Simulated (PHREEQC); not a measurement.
PHREEQC input (ion-association model, phreeqc.dat):

```
SOLUTION 1
  temp 18
  units mmol/kgw
  pH 7 charge
  F 5.85
  N(-3) 0.25
END
```

Output (species under 1e-10 mol/kgw left out):

```
Initial solution 1.

-----------------------------Solution composition------------------------------

	Elements           Molality       Moles

	F                 5.850e-03   5.850e-03
	N(-3)             2.500e-04   2.500e-04

----------------------------Description of solution----------------------------

                                       pH  =   2.792      Charge balance
                                       pe  =   4.000
    Specific Conductance (µS/cm,  18°C)  = 583
                        Density (g/cm³)  =   0.99867
                               Volume (L)  =   1.00146
                        Activity of water  =   1.000
                 Ionic strength (mol/kgw)  =   1.937e-03
                       Mass of water (kg)  =   1.000e+00
                 Total alkalinity (eq/kg)  =  -5.600e-03
                       Temperature (°C)  =  18.00
                  Electrical balance (eq)  =  -1.871e-15
 Percent error, 100*(Cat-|An|)/(Cat+|An|)  =  -0.00
                               Iterations  =   7
                                  Total H  = 1.110190e+02
                                  Total O  = 5.550622e+01

----------------------------Distribution of species----------------------------

                                               Log       Log       Log    mole V
   Species          Molality    Activity  Molality  Activity     Gamma  cm³/mol

   H+              1.687e-03   1.613e-03    -2.773    -2.792    -0.020      0.00
   H2O             5.551e+01   9.999e-01     1.744    -0.000     0.000     18.04
F             5.850e-03
   HF              3.886e-03   3.888e-03    -2.411    -2.410     0.000     12.15
   F-              1.911e-03   1.820e-03    -2.719    -2.740    -0.021     -1.42
   HF2-            2.682e-05   2.555e-05    -4.572    -4.593    -0.021     21.70
N(-3)         2.500e-04
   NH4+            2.500e-04   2.380e-04    -3.602    -3.623    -0.021     17.72

------------------------------Saturation indices-------------------------------

  Phase               SI** log IAP   log K(291 K,   1 atm)

  H2(g)           -13.62    -16.70   -3.08  H2
  H2O(g)           -1.69     -0.00    1.69  H2O
  NH3(g)          -12.24    -10.30    1.95  NH3
  O2(g)           -58.45    -61.29   -2.84  O2

**For a gas, SI = log10(fugacity). Fugacity = pressure * phi / 1 atm.
  For ideal gases, phi = 1.
```

This is a speciation only: nothing precipitates in the calculation. Rows of some solids may be left out of the saturation table. The pe isn't typed and stays at its default of 4, so the indices of metals, sulfur and redox gases mean little. Solids whose constants lack an enthalpy keep their 25 °C log K in the table.
